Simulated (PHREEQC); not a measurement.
PHREEQC input (ion-association model, phreeqc.dat):

```
SOLUTION 1
  temp 25
  units mol/kgw
  pH 7 charge
  S(-2) 0.092
  N(-3) 0.092
END
```

Output (species under 1e-12 mol/kgw left out):

```
Initial solution 1.

-----------------------------Solution composition------------------------------

	Elements           Molality       Moles

	N(-3)             9.200e-02   9.200e-02
	S(-2)             9.200e-02   9.200e-02

----------------------------Description of solution----------------------------

                                       pH  =   8.097      Charge balance
                                       pe  =   4.000
    Specific Conductance (µS/cm,  25°C)  = 10243
                        Density (g/cm³)  =   0.99806
                               Volume (L)  =   1.00666
                        Activity of water  =   0.997
                 Ionic strength (mol/kgw)  =   8.739e-02
                       Mass of water (kg)  =   1.000e+00
                 Total alkalinity (eq/kg)  =   9.200e-02
                       Temperature (°C)  =  25.00
                  Electrical balance (eq)  =  -2.470e-13
 Percent error, 100*(Cat-|An|)/(Cat+|An|)  =  -0.00
                               Iterations  =   5
                                  Total H  = 1.114724e+02
                                  Total O  = 5.550622e+01

----------------------------Distribution of species----------------------------

                                               Log       Log       Log    mole V
   Species          Molality    Activity  Molality  Activity     Gamma  cm³/mol

   OH-             1.635e-06   1.262e-06    -5.786    -5.899    -0.113     -3.76
   H+              9.623e-09   7.996e-09    -8.017    -8.097    -0.080      0.00
   H2O             5.551e+01   9.969e-01     1.744    -0.001     0.000     18.07
N(-3)         9.200e-02
   NH4+            8.738e-02   6.609e-02    -1.059    -1.180    -0.121     18.16
   NH3             4.616e-03   4.710e-03    -2.336    -2.327     0.009     24.42
S(-2)         9.200e-02
   HS-             8.738e-02   6.743e-02    -1.059    -1.171    -0.113     20.85
   H2S             4.620e-03   4.714e-03    -2.335    -2.327     0.009     37.16
   S-2             2.594e-06   1.019e-06    -5.586    -5.992    -0.406     (0)

------------------------------Saturation indices-------------------------------

  Phase               SI** log IAP   log K(298 K,   1 atm)

  H2(g)           -24.24    -27.34   -3.10  H2
  H2O(g)           -1.50     -0.00    1.50  H2O
  H2S(g)           -1.28     -9.27   -7.99  H2S
  NH3(g)           -4.12     -2.33    1.80  NH3
  O2(g)           -34.80    -37.69   -2.89  O2
  Sulfur           16.99     21.87    4.88  S

**For a gas, SI = log10(fugacity). Fugacity = pressure * phi / 1 atm.
  For ideal gases, phi = 1.
```

This is a speciation only: nothing precipitates in the calculation. Complexes and solids missing from the database can't appear. Rows of some solids may be left out of the saturation table. The pe isn't typed and stays at its default of 4, so the indices of metals, sulfur and redox gases mean little.
